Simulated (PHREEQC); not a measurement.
PHREEQC input (ion-association model, wateq4f.dat):

```
SOLUTION_MASTER_SPECIES
  Tma  Tma+  0  Tma  74.145  # tetramethylammonium, taken as a free cation
SOLUTION_SPECIES
  Tma+ = Tma+
    -log_k 0
    -gamma 4.0 0
SOLUTION 1
  temp 25
  units mol/kgw
  pH 7 charge
  F 0.044036
  N(-3) 3.6e-05
  Si 4.4e-07
  Tma 0.065
END
```

Output (species under 1e-08 mol/kgw left out):

```
Initial solution 1.

-----------------------------Solution composition------------------------------

	Elements           Molality       Moles

	F                 4.404e-02   4.404e-02
	N(-3)             3.600e-05   3.600e-05
	Si                4.400e-07   4.400e-07
	Tma               6.500e-02   6.500e-02

----------------------------Description of solution----------------------------

                                       pH  =  12.221      Charge balance
                                       pe  =   4.000
                        Activity of water  =   0.998
                 Ionic strength (mol/kgw)  =   6.500e-02
                       Mass of water (kg)  =   1.000e+00
                 Total alkalinity (eq/kg)  =   2.100e-02
                       Temperature (°C)  =  25.00
                  Electrical balance (eq)  =  -2.748e-15
 Percent error, 100*(Cat-|An|)/(Cat+|An|)  =  -0.00
                               Iterations  =   9
                                  Total H  = 1.110335e+02
                                  Total O  = 5.552718e+01

----------------------------Distribution of species----------------------------

                                               Log       Log       Log    mole V
   Species          Molality    Activity  Molality  Activity     Gamma  cm³/mol

   OH-             2.096e-02   1.663e-02    -1.679    -1.779    -0.101     (0)
   H2O             5.551e+01   9.978e-01     1.744    -0.001     0.000     18.07
F             4.404e-02
   F-              4.404e-02   3.493e-02    -1.356    -1.457    -0.101     (0)
N(-3)         3.600e-05
   NH3             3.595e-05   3.595e-05    -4.444    -4.444     0.000     (0)
   NH4+            4.701e-08   3.789e-08    -7.328    -7.421    -0.094     (0)
Si            4.400e-07
   H3SiO4-         3.637e-07   2.907e-07    -6.439    -6.537    -0.097     (0)
   H2SiO4-2        7.509e-08   3.292e-08    -7.124    -7.483    -0.358     (0)
Tma           6.500e-02
   Tma+            6.500e-02   5.194e-02    -1.187    -1.284    -0.097     (0)

------------------------------Saturation indices-------------------------------

  Phase               SI** log IAP   log K(298 K,   1 atm)

  Chalcedony       -5.37     -8.92   -3.55  SiO2
  Cristobalite     -5.34     -8.92   -3.59  SiO2
  H2(g)           -32.44    -35.59   -3.15  H2
  H2O(g)           -1.51     -0.00    1.51  H2O
  NH3(g)           -6.21     -4.44    1.77  NH3
  O2(g)           -18.30    -21.20   -2.89  O2
  Quartz           -4.94     -8.92   -3.98  SiO2
  Silicagel        -5.91     -8.92   -3.02  SiO2
  SiO2(a)          -6.21     -8.92   -2.71  SiO2

**For a gas, SI = log10(fugacity). Fugacity = pressure * phi / 1 atm.
  For ideal gases, phi = 1.
```

This is a speciation only: nothing precipitates in the calculation. (CH3)4N+ isn't in the database: it is added as a free cation with an ion size of 4 Å. SiF6-2 is the database's only silicon fluoride. Rows of some solids may be left out of the saturation table. The pe isn't typed and stays at its default of 4, so the indices of metals, sulfur and redox gases mean little.
